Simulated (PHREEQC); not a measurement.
Solution (25 °C): 0.042 mol/kgw K2CO3, 0.00021 mol/kgw Fe(NO3)3 and 0.0039 mol/kgw CO2. Closed to the air; pH follows from the charge balance.

All values are PHREEQC results (ion-association model, wateq4f.dat), not measurements.

Q: Give the saturation index SI = log(IAP/K) of Goethite (FeOOH), Hematite (Fe2O3), Fe(OH)3(a) (Fe(OH)3), before anything precipitates. Which could form?

A: Goethite +8.20; Hematite +18.42; Fe(OH)3(a) +2.31. Supersaturated: Goethite, Hematite, Fe(OH)3(a). (pH 10.60.)
